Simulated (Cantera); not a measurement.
Source: NASA polynomial tables (part measured, part estimated), evaluated in Cantera. Values are per mole of reaction as written; species without (g) are pure solids or liquids, kept so even where they would boil at 1 bar.

8 TiCl3(g) + 3 C2H4(g) = 6 CCl4(g) + 6 H2(g) + 8 Ti, with ΔH° = 3582.7 kJ and ΔS° = -301.4 J/K at 300 K.

Problem. How far is the shortcut ΔG° ≈ ΔH°(300 K) − T·ΔS°(300 K) from the full temperature-dependent value at 748, 823, 898, 973, 1048, 1123, 1198, 1273 K?

Solution. 
```csv
T (K),shortcut (kJ),full (kJ),difference (kJ),difference in log10 K,condensed phases
748,3808.2,3773.8,34.4,-2.40,Ti(α)
823,3830.8,3786.5,44.3,-2.81,Ti(α)
898,3853.4,3798.5,54.9,-3.19,Ti(α)
973,3876.0,3809.9,66.1,-3.55,Ti(α)
1048,3898.6,3820.6,78.0,-3.89,Ti(α)
1123,3921.2,3830.7,90.5,-4.21,Ti(α)
1198,3943.8,3838.9,104.9,-4.58,Ti(β)
1273,3966.4,3845.9,120.5,-4.95,Ti(β)
```
The shortcut ignores heat capacities and the phase changes listed.
